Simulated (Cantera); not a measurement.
Input (Python, Cantera) and output of one run.

```python
import numpy as np
import cantera as ct

gas_names = """
    NH3 O3 H2O2
""".split()
cond_names = """
    Cr(cr) Cr(L) Cr2N(s)
""".split()


def load(file, names, dense=False):
    # The tables refer to 1 bar. Condensed volumes are neglected.
    table = {s.name: s for s in ct.Species.list_from_file(file)}
    out = []
    for n in names:
        d = dict(table[n].input_data)
        d["thermo"] = dict(d["thermo"], **{"reference-pressure": 1e5})
        if dense:
            d["equation-of-state"] = {"model": "constant-volume", "density": "1e6 g/cm^3"}
        out.append(ct.Species.from_dict(d))
    return out


species = {s.name: s for s in load("nasa_gas.yaml", gas_names) + load("nasa_condensed.yaml", cond_names)}
# Each term lists the table entries of one substance; the one whose range holds T is used.
reactions = {
    '4 Cr + 2 NH3(g) + 2 O3(g) = 2 Cr2N + 3 H2O2(g)':
        [(-4, ['Cr(cr)', 'Cr(L)']), (-2, ['NH3']), (-2, ['O3']), (2, ['Cr2N(s)']), (3, ['H2O2'])],
}


def pick(names, T):
    return next(species[n] for n in names if species[n].thermo.min_temp <= T <= species[n].thermo.max_temp)


results = []
for label, terms in reactions.items():
    print(label)
    print("     T/K   dH/kJ  dS/(J/K)   dG/kJ   log10 K")
    for T in [300, 1423, 1473, 1523, 1573, 1623, 1673, 1723, 1773, 1823, 1873]:
        used = [(nu, pick(names, T)) for nu, names in terms]
        dH = sum(nu * s.thermo.h(T) for nu, s in used) / 1e6
        dS = sum(nu * s.thermo.s(T) for nu, s in used) / 1e3
        dG = dH - T * dS / 1e3
        logK = -dG * 1e6 / (ct.gas_constant * T * np.log(10))
        results.append((label, T, dH, dS, dG, logK, [s.name for _, s in used]))
        print(f"{T:8g} {dH:8.1f} {dS:8.1f} {dG:8.1f} {logK:8.2f}")
```

Result:

```
4 Cr + 2 NH3(g) + 2 O3(g) = 2 Cr2N + 3 H2O2(g)
     T/K   dH/kJ  dS/(J/K)   dG/kJ   log10 K
     300   -851.7   -124.5   -814.3   141.78
    1423   -833.4    -98.0   -694.0    25.47
    1473   -833.1    -97.8   -689.1    24.44
    1523   -832.9    -97.7   -684.2    23.47
    1573   -832.9    -97.7   -679.3    22.56
    1623   -833.1    -97.8   -674.4    21.71
    1673   -833.4    -98.0   -669.5    20.90
    1723   -833.9    -98.2   -664.6    20.15
    1773   -834.6    -98.6   -659.7    19.44
    1823   -835.4    -99.1   -654.8    18.76
    1873   -836.5    -99.7   -649.8    18.12
```

Source: NASA polynomial tables (part measured, part estimated), evaluated in Cantera. Condensed species are held in their standard states even where they would react or evaporate.
